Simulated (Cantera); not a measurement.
An isothermal, constant-pressure homogeneous reactor starts with CH4 : H2O : N2 = 1 : 1.3 : 0.0028 (molar parts), at 1975 K and 100.0 Torr.

Cantera simulation using GRI-Mech 3.0 (53 species, 325 reactions); the numbers are that mechanism's predictions, not measurements.

x: mole fraction; the columns are a selection and need not sum to one.

```
t (s)        x CH4   x H2O    x H2O2      x OH      x O    x CH2O      x CO
--------  --------  ------  --------  --------  -------  --------  --------
7.00e-5      0.415   0.560  1.90e-11   7.70e-5  6.59e-8   4.84e-5   1.38e-5
0.000218     0.313   0.528  9.17e-11  0.000172  2.62e-7  0.000223  0.000938
0.000679     0.129   0.441  8.57e-11  0.000165  1.92e-7   8.41e-5   0.00548
0.00211     0.0432   0.386  8.23e-11  0.000162  1.84e-7   2.88e-5    0.0159
0.00658          …       …  7.71e-11  0.000157        …         …         …
0.0205      0.0116   0.245  3.87e-11  0.000111  1.90e-7   5.23e-6    0.0942
0.0638     0.00713   0.153  1.35e-11   6.52e-5  1.45e-7   1.70e-6     0.159
0.199      0.00298  0.0897  4.44e-12   3.74e-5  1.07e-7   3.86e-7     0.208
0.619     0.000415  0.0663  2.45e-12   2.77e-5  8.91e-8   4.69e-8     0.226
1.93       1.12e-8  0.0649  2.47e-12   2.79e-5  9.25e-8   8.64e-9     0.227
6.00             …  0.0649  2.47e-12   2.79e-5  9.25e-8   8.64e-9     0.227
```

Problem. What belongs in the gaps?

Solution. 
- 0.00658, x CH4: 0.0165
- 0.00658, x H2O: 0.330
- 0.00658, x O: 2.20e-7
- 0.00658, x CH2O: 1.15e-5
- 0.00658, x CO: 0.0419
- 6.00, x CH4: 1.03e-9
